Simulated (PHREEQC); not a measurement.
# Metal-bearing waste water (model solution)

A solution holds 0.0026 mol CdCl2, 5.2e-05 mol ZnCl2 and 4.8e-05 mol NaF per kg of water, at 84 °C. Closed to the air; pH follows from the charge balance.

Model: ion-association model, wateq4f.dat, run in PHREEQC.

### Question
Give the saturation index SI = log(IAP/K) of Zincite(c) (ZnO), CdOHCl (CdOHCl), before anything precipitates. Which could form?

### Answer
Zincite(c) -1.73; CdOHCl -2.27. All of them are undersaturated. (pH 5.62.)

Away from 25 °C the constants follow the database's enthalpies or fits; those with neither stay at their 25 °C values.

A positive SI says that a solid can form, not how fast.
